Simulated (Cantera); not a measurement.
Ti + O2 + N2 (titanium nitride, carbide and oxide coatings)

Input: 1 mol Ti, 0.21 mol O2, 2.4 mol N2, equilibrated at 0.360 bar.

Cantera equilibrium calculation (NASA polynomials, part measured and part estimated; ideal gas, pure solids and liquids). Candidate condensed phases: Ti, TiN, TiO, TiO2, Ti2O3, Ti3O5, Ti4O7; 12 gas species. Mutual solubility and eutectic melting of coexisting phases are not modelled. TiN: taken at fixed stoichiometry. Condensed phases not in the tables: Magnéli phases beyond Ti4O7. Kinetics and transport are ignored.

| T (K) | log p N2 | n TiN(s) | n TiO2(rutile) | n Ti4O7(s) |
|---|---|---|---|---|
| 923 | -0.44 | 0.790 | 0.210 | 0 |
| 948 | -0.44 | 0.790 | 0.210 | 0 |
| 973 | -0.44 | 0.790 | 0.210 | 0 |
| 998 | -0.44 | 0.790 | 0.210 | 0 |
| 1023 | -0.44 | 0.790 | 0.210 | 0 |
| 1048 | -0.44 | 0.790 | 0.210 | 0 |
| 1073 | -0.44 | 0.790 | 0.210 | 0 |
| 1098 | -0.44 | 0.790 | 0.210 | 0 |
| 1123 | -0.44 | 0.790 | 0.210 | 0 |
| 1148 | -0.44 | 0.760 | 0 | 0.0600 |
log p: log10 of the partial pressure in bar; n: condensed amount in mol.

From 923 K to 1123 K the condensed part is TiN(s) + TiO2(rutile). At 1148 K the condensed part is TiN(s) + Ti4O7(s).
